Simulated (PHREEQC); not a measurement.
PHREEQC input (Pitzer model, pitzer.dat):

```
SOLUTION 1
  temp 25
  units mol/kgw
  pH 7 charge
  Li 1.6
  S(6) 0.22
  K 0.44
END
```

Output (species under 1e-08 mol/kgw left out):

```
Initial solution 1.

-----------------------------Solution composition------------------------------

	Elements           Molality       Moles

	K                 4.400e-01   4.400e-01
	Li                1.600e+00   1.600e+00
	S(6)              2.200e-01   2.200e-01

----------------------------Description of solution----------------------------

                                       pH  =  13.850      Charge balance
                                       pe  =   4.000
    Specific Conductance (µS/cm,  25°C)  = 218769
                        Density (g/cm³)  =   1.06433
                               Volume (L)  =   1.01158
                        Activity of water  =   0.942
                 Ionic strength (mol/kgw)  =   2.260e+00
                       Mass of water (kg)  =   1.000e+00
                 Total alkalinity (eq/kg)  =   1.600e+00
                       Temperature (°C)  =  25.00
                  Electrical balance (eq)  =   9.882e-12
 Percent error, 100*(Cat-|An|)/(Cat+|An|)  =   0.00
                               Iterations  =  16
                         Gamma iterations  =   4
                      Osmotic coefficient  =   0.86339
                         Density of water  =   0.99704
                                  Total H  = 1.126124e+02
                                  Total O  = 5.798622e+01

----------------------------Distribution of species----------------------------

                                                    MacInnes  MacInnes
                                MacInnes       Log       Log       Log    mole V
   Species          Molality    Activity  Molality  Activity     Gamma  cm³/mol

   OH-             1.600e+00   6.744e-01     0.204    -0.171    -0.375     -0.26
   H2O             5.551e+01   9.417e-01     1.744    -0.026     0.000     18.07
K             4.400e-01
   K+              4.400e-01   3.987e-01    -0.357    -0.399    -0.043     10.46
Li            1.600e+00
   Li+             1.600e+00   9.886e-01     0.204    -0.005    -0.209     -0.22
S(6)          2.200e-01
   SO4-2           2.200e-01   9.191e-03    -0.658    -2.037    -1.379     21.73

------------------------------Saturation indices-------------------------------

  Phase               SI** log IAP   log K(298 K,   1 atm)

  Arcanite         -0.96     -2.84   -1.88  K2SO4
  H2O(g)           -1.53     -0.03    1.50  H2O
  Misenite        -89.74   -100.55  -10.81  K8H6(SO4)7

**For a gas, SI = log10(fugacity). Fugacity = pressure * phi / 1 atm.
  For ideal gases, phi = 1.
```

Precipitation was switched off in this run. Complexes and solids missing from the database can't appear. In brines, pH and single-ion activities rest on the MacInnes convention. Rows of some solids may be left out of the saturation table. The pe isn't typed and stays at its default of 4, so the indices of metals, sulfur and redox gases mean little.
